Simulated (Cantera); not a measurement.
Equilibrium for metals in furnace atmospheres: Pb + CO + NH₃

Charge: 1 mol Pb, 0.52 mol CO, 0.49 mol NH₃, at 1000 K and 10000 Pa.

Equilibrium computed with Cantera from the NASA thermochemical tables; the gas is ideal and each condensed phase is pure. Candidate condensed phases: C, C₆H₆, C₇H₈, C₈H₁₈, H₂O, Pb, PbO, PbO₂, Pb₃O₄; 139 gas species. Kinetics and transport are ignored.

| Item | Result |
|---|---|
| x(H₂) | 0.486 |
| x(CO) | 0.333 |
| x(N₂) | 0.166 |
| x(H₂O) | 0.00640 |
| x(CO₂) | 0.00628 |
| x(CH₄) | 0.00226 |
| x(Pb) | 0.000162 |
| x(NH₃) | 8.04e-6 |
| x(HCN) | 1.47e-6 |
| n(C(graphite)) | 0.0154 mol |
| n(Pb(l)) | 1.000 mol |
| gas amount | 1.478 mol |
| log10 activity of PbO₂(s) (absent) | -19.79 |
